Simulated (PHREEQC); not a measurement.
PHREEQC input (ion-association model, phreeqc.dat):

```
SOLUTION 1
  temp 15
  units mmol/kgw
  pH 7 charge
  Cl 2.2
  S(6) 19.2
  Al 2.8
  Na 30
END
```

Output (species under 1e-10 mol/kgw left out):

```
Initial solution 1.

-----------------------------Solution composition------------------------------

	Elements           Molality       Moles

	Al                2.800e-03   2.800e-03
	Cl                2.200e-03   2.200e-03
	Na                3.000e-02   3.000e-02
	S(6)              1.920e-02   1.920e-02

----------------------------Description of solution----------------------------

                                       pH  =   2.918      Charge balance
                                       pe  =   4.000
    Specific Conductance (µS/cm,  15°C)  = 2920
                        Density (g/cm³)  =   1.00157
                               Volume (L)  =   1.00112
                        Activity of water  =   0.999
                 Ionic strength (mol/kgw)  =   4.925e-02
                       Mass of water (kg)  =   1.000e+00
                 Total alkalinity (eq/kg)  =  -2.200e-03
                       Temperature (°C)  =  15.00
                  Electrical balance (eq)  =   6.367e-13
 Percent error, 100*(Cat-|An|)/(Cat+|An|)  =   0.00
                               Iterations  =  13
                                  Total H  = 1.110146e+02
                                  Total O  = 5.558302e+01

----------------------------Distribution of species----------------------------

                                               Log       Log       Log    mole V
   Species          Molality    Activity  Molality  Activity     Gamma  cm³/mol

   H+              1.409e-03   1.207e-03    -2.851    -2.918    -0.067      0.00
   H2O             5.551e+01   9.991e-01     1.744    -0.000     0.000     18.03
Al            2.800e-03
   AlSO4+          2.025e-03   1.669e-03    -2.694    -2.778    -0.084     (0)
   Al(SO4)2-       4.184e-04   3.448e-04    -3.378    -3.462    -0.084     (0)
   Al+3            3.556e-04   8.804e-05    -3.449    -4.055    -0.606    -40.76
   AlOH+2          7.783e-07   3.725e-07    -6.109    -6.429    -0.320    -26.95
   AlHSO4+2        3.582e-07   1.657e-07    -6.446    -6.781    -0.335     (0)
   Al(OH)2+        1.150e-09   9.566e-10    -8.939    -9.019    -0.080     (0)
Cl            2.200e-03
   Cl-             2.200e-03   1.799e-03    -2.658    -2.745    -0.087     17.84
Na            3.000e-02
   Na+             2.907e-02   2.407e-02    -1.537    -1.618    -0.082     -1.82
   NaSO4-          9.313e-04   7.746e-04    -3.031    -3.111    -0.080     15.57
S(6)          1.920e-02
   SO4-2           1.462e-02   6.855e-03    -1.835    -2.164    -0.329     13.54
   AlSO4+          2.025e-03   1.669e-03    -2.694    -2.778    -0.084     (0)
   NaSO4-          9.313e-04   7.746e-04    -3.031    -3.111    -0.080     15.57
   HSO4-           7.913e-04   6.526e-04    -3.102    -3.185    -0.084     39.61
   Al(SO4)2-       4.184e-04   3.448e-04    -3.378    -3.462    -0.084     (0)
   AlHSO4+2        3.582e-07   1.657e-07    -6.446    -6.781    -0.335     (0)

------------------------------Saturation indices-------------------------------

  Phase               SI** log IAP   log K(288 K,   1 atm)

  Al(OH)3(a)       -6.78      4.70   11.47  Al(OH)3
  Gibbsite         -3.99      4.70    8.69  Al(OH)3
  H2(g)           -13.87    -16.94   -3.07  H2
  H2O(g)           -1.77     -0.00    1.77  H2O
  Halite           -5.92     -4.36    1.56  NaCl
  O2(g)           -59.02    -61.84   -2.81  O2

**For a gas, SI = log10(fugacity). Fugacity = pressure * phi / 1 atm.
  For ideal gases, phi = 1.
```

Precipitation was switched off in this run. Species that the database lacks are ignored. Rows of some solids may be left out of the saturation table. The pe isn't typed and stays at its default of 4, so the indices of metals, sulfur and redox gases mean little. The printed conductance leaves out ions that have no diffusion coefficient in the database. Solids whose constants lack an enthalpy keep their 25 °C log K in the table.
